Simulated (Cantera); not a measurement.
Input: 1 mol Si, 0.86 mol Br2, 1.9 mol N2, held at 1550 K and 11.3 Torr.

Method: chemical equilibrium by Gibbs-energy minimisation in Cantera with the NASA 1993 tables (ideal gas, pure condensed phases). Candidate condensed phases: Br2, Si, Si3N4; 13 gas species. The tables' values for SiBr3, SiBr are old estimates; treat these amounts as uncertain. Equilibrium is a limit: real reactors are often held back by kinetics, nucleation or transport.

Base state: N2 0.677, SiBr2 0.255, Br 0.0296, SiBr4 0.0198, SiBr3 0.0177, Br2 8.79e-5, SiBr 3.71e-5 (mole fractions); condensed: Si3N4(s).

Task: What changes in the equilibrium state with this change: temperature from 1550 K to 923 K?

Result: 
```csv
species,before,after
N2,0.677,0.779
SiBr4,0.0198,0.220
Br,0.0296,1.58e-5
SiBr2,0.255,4.79e-7
SiBr3,0.0177,1.50e-5
SiBr,3.71e-5,<1e-9
Br2,8.79e-5,8.16e-7
"Si3N4(s), mol",0.0837,0.190
```
N2 is the only nitrogen source here; it is nearly inert below about 1500 K, so the nitride shown seldom forms there in practice. The tables' values for SiBr3 are old estimates; treat these amounts as uncertain.

Task: What changes in the equilibrium state with this change: Br2 from 0.86 to 4.2 mol?

Result: 
| species | before | after |
|---|---|---|
| Br | 0.0296 | 0.564 |
| N2 | 0.677 | 0.265 |
| SiBr4 | 0.0198 | 0.129 |
| SiBr2 | 0.255 | 0.00458 |
| Br2 | 8.79e-5 | 0.0319 |
| SiBr3 | 0.0177 | 0.00606 |
| SiBr | 3.71e-5 | 3.50e-8 |
| Si3N4(s), mol | 0.0837 | 0 |
The tables' values for SiBr3 are old estimates; treat these amounts as uncertain.
